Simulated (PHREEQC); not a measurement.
PHREEQC input (ion-association model, wateq4f.dat):

```
SOLUTION 1
  temp 85
  units mol/kgw
  pH 7 charge
  S(6) 0.0385
  Cu(2) 0.0015
  Cl 0.3
  Na 0.3
END
```

Output (species under 1e-08 mol/kgw left out):

```
Initial solution 1.

-----------------------------Solution composition------------------------------

	Elements           Molality       Moles

	Cl                3.000e-01   3.000e-01
	Cu(2)             1.500e-03   1.500e-03
	Na                3.000e-01   3.000e-01
	S(6)              3.850e-02   3.850e-02

----------------------------Description of solution----------------------------

                                       pH  =   1.474      Charge balance
                                       pe  =   4.000
                        Activity of water  =   0.988
                 Ionic strength (mol/kgw)  =   3.504e-01
                       Mass of water (kg)  =   1.000e+00
                 Total alkalinity (eq/kg)  =  -7.400e-02
                       Temperature (°C)  =  85.00
                  Electrical balance (eq)  =  -4.352e-11
 Percent error, 100*(Cat-|An|)/(Cat+|An|)  =  -0.00
                               Iterations  =  10
                                  Total H  = 1.110864e+02
                                  Total O  = 5.566022e+01

----------------------------Distribution of species----------------------------

                                               Log       Log       Log    mole V
   Species          Molality    Activity  Molality  Activity     Gamma  cm³/mol

   H+              4.443e-02   3.356e-02    -1.352    -1.474    -0.122      0.00
   H2O             5.551e+01   9.884e-01     1.744    -0.005     0.000     18.60
Cl            3.000e-01
   Cl-             2.989e-01   1.905e-01    -0.525    -0.720    -0.196     (0)
   CuCl+           9.388e-04   6.065e-04    -3.027    -3.217    -0.190     (0)
   CuCl2           9.820e-05   1.064e-04    -4.008    -3.973     0.035     (0)
   CuCl3-          2.698e-07   1.743e-07    -6.569    -6.759    -0.190     (0)
Cu(2)         1.500e-03
   CuCl+           9.388e-04   6.065e-04    -3.027    -3.217    -0.190     (0)
   Cu+2            4.282e-04   1.025e-04    -3.368    -3.989    -0.621     (0)
   CuCl2           9.820e-05   1.064e-04    -4.008    -3.973     0.035     (0)
   CuSO4           3.452e-05   3.742e-05    -4.462    -4.427     0.035     (0)
   CuCl3-          2.698e-07   1.743e-07    -6.569    -6.759    -0.190     (0)
Na            3.000e-01
   Na+             2.974e-01   2.041e-01    -0.527    -0.690    -0.163     (0)
   NaSO4-          2.594e-03   1.778e-03    -2.586    -2.750    -0.164     (0)
S(6)          3.850e-02
   HSO4-           2.957e-02   1.955e-02    -1.529    -1.709    -0.180     (0)
   SO4-2           6.301e-03   1.266e-03    -2.201    -2.898    -0.697     (0)
   NaSO4-          2.594e-03   1.778e-03    -2.586    -2.750    -0.164     (0)
   CuSO4           3.452e-05   3.742e-05    -4.462    -4.427     0.035     (0)

------------------------------Saturation indices-------------------------------

  Phase               SI** log IAP   log K(358 K,   1 atm)

  Antlerite       -17.28     -8.99    8.29  Cu3(OH)4SO4
  Atacamite        -9.34     -4.29    5.04  Cu2(OH)3Cl
  Brochantite     -25.38    -10.04   15.34  Cu4(OH)6SO4
  Chalcanthite     -4.45     -6.91   -2.46  CuSO4:5H2O
  Cu(OH)2          -7.82     -1.05    6.77  Cu(OH)2
  CuOCuSO4        -15.09     -7.93    7.16  CuO:CuSO4
  CuSO4            -7.67     -6.89    0.78  CuSO4
  H2(g)           -10.95    -14.31   -3.37  H2
  H2O(g)           -0.22     -0.01    0.22  H2O
  Halite           -3.11     -1.41    1.69  NaCl
  Langite         -21.97    -10.04   11.93  Cu4(OH)6SO4:H2O
  Melanothallite   -7.65     -5.43    2.22  CuCl2
  Mirabilite       -5.55     -4.33    1.22  Na2SO4:10H2O
  O2(g)           -44.53    -47.64   -3.11  O2
  Tenorite         -6.79     -1.05    5.75  CuO
  Thenardite       -4.03     -4.28   -0.25  Na2SO4

**For a gas, SI = log10(fugacity). Fugacity = pressure * phi / 1 atm.
  For ideal gases, phi = 1.
```

Precipitation was switched off in this run. Away from 25 °C the constants follow the database's enthalpies or fits; those with neither stay at their 25 °C values. Rows of some solids may be left out of the saturation table. The pe isn't typed and stays at its default of 4, so the indices of metals, sulfur and redox gases mean little. Solids whose constants lack an enthalpy keep their 25 °C log K in the table.
